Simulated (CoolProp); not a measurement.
The fluid at 293.15 K and 0.0337 MPa expands adiabatically to 0.00774 MPa with isentropic efficiency 1. The same conditions are run with several fluids, on thermodynamics alone (safety and materials aside).

Computed with CoolProp (reference Helmholtz-energy equation of state of each fluid (R1336mzz(Z): McLinden 2020; R134a: Tillner-Roth 1994; 1-butene: Lemmon 2005; R22: Kamei 1995; R1224YDZ: Akasaka 2023)).

```csv
fluid,work (kJ/kg),final temperature (K),final density (kg/m³)
R1336mzz(Z),20.6,266.4,0.577
R134a,32.5,251.4,0.379
1-butene,58.9,250.9,0.209
R22,36.9,231.8,0.348
R1224YDZ,22.6,260.6,0.533
```
